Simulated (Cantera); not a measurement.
Reactions in the system Cr-N-O

Source: NASA polynomial tables (part measured, part estimated), evaluated in Cantera. Values are per mole of reaction as written; species without (g) are pure solids or liquids, kept so even where they would boil at 1 bar.

8 CrN + 6 NO₂(g) → 4 Cr₂O₃ + 7 N₂(g)

```tsv
T (K)	ΔH° (kJ)	ΔS° (J/K)	ΔG° (kJ)	log10 K
300	-3807.1	-77.9	-3783.7	658.79
523	-3800.9	-61.6	-3768.7	376.39
673	-3799.5	-59.2	-3759.7	291.80
823	-3798.9	-58.4	-3750.9	238.06
973	-3799.2	-58.7	-3742.1	200.89
1123	-3800.2	-59.6	-3733.3	173.64
1273	-3801.6	-60.7	-3724.2	152.81
1423	-3803.4	-62.1	-3715.0	136.37
1573	-3805.6	-63.6	-3705.6	123.05
1723	-3808.2	-65.2	-3696.0	112.05
1873	-3811.3	-66.8	-3686.1	102.80
```
